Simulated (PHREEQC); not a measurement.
PHREEQC input (ion-association model, phreeqc.dat):

```
SOLUTION 1
  temp 25
  units mol/kgw
  pH 7 charge
  S(6) 0.56
  K 0.42
  B 0.0052
END
```

Output (species under 1e-08 mol/kgw left out):

```
Initial solution 1.

-----------------------------Solution composition------------------------------

	Elements           Molality       Moles

	B                 5.200e-03   5.200e-03
	K                 4.200e-01   4.200e-01
	S(6)              5.600e-01   5.600e-01

----------------------------Description of solution----------------------------

                                       pH  =   0.688      Charge balance
                                       pe  =   4.000
    Specific Conductance (µS/cm,  25°C)  = 103982
                        Density (g/cm³)  =   1.04267
                               Volume (L)  =   1.02741
                        Activity of water  =   0.979
                 Ionic strength (mol/kgw)  =   7.456e-01
                       Mass of water (kg)  =   1.000e+00
                 Total alkalinity (eq/kg)  =  -7.000e-01
                       Temperature (°C)  =  25.00
                  Electrical balance (eq)  =   2.501e-11
 Percent error, 100*(Cat-|An|)/(Cat+|An|)  =   0.00
                               Iterations  =   9
                                  Total H  = 1.117280e+02
                                  Total O  = 5.776182e+01

----------------------------Distribution of species----------------------------

                                               Log       Log       Log    mole V
   Species          Molality    Activity  Molality  Activity     Gamma  cm³/mol

   H+              2.726e-01   2.049e-01    -0.564    -0.688    -0.124      0.00
   H2O             5.551e+01   9.793e-01     1.744    -0.009     0.000     18.07
B             5.200e-03
   H3BO3           5.200e-03   6.174e-03    -2.284    -2.209     0.075     39.23
K             4.200e-01
   K+              3.802e-01   2.345e-01    -0.420    -0.630    -0.210      9.70
   KSO4-           3.982e-02   2.668e-02    -1.400    -1.574    -0.174     34.89
S(6)          5.600e-01
   HSO4-           4.274e-01   3.225e-01    -0.369    -0.491    -0.122     41.00
   SO4-2           9.279e-02   1.619e-02    -1.032    -1.791    -0.758     17.65
   KSO4-           3.982e-02   2.668e-02    -1.400    -1.574    -0.174     34.89

------------------------------Saturation indices-------------------------------

  Phase               SI** log IAP   log K(298 K,   1 atm)

  H2(g)            -9.43    -12.53   -3.10  H2
  H2O(g)           -1.51     -0.01    1.50  H2O
  O2(g)           -64.45    -67.34   -2.89  O2

**For a gas, SI = log10(fugacity). Fugacity = pressure * phi / 1 atm.
  For ideal gases, phi = 1.
```

This is a speciation only: nothing precipitates in the calculation. The ionic strength is past about 0.7 mol/kgw, beyond the range of this activity model, so the values are rough. Rows of some solids may be left out of the saturation table. The pe isn't typed and stays at its default of 4, so the indices of metals, sulfur and redox gases mean little.
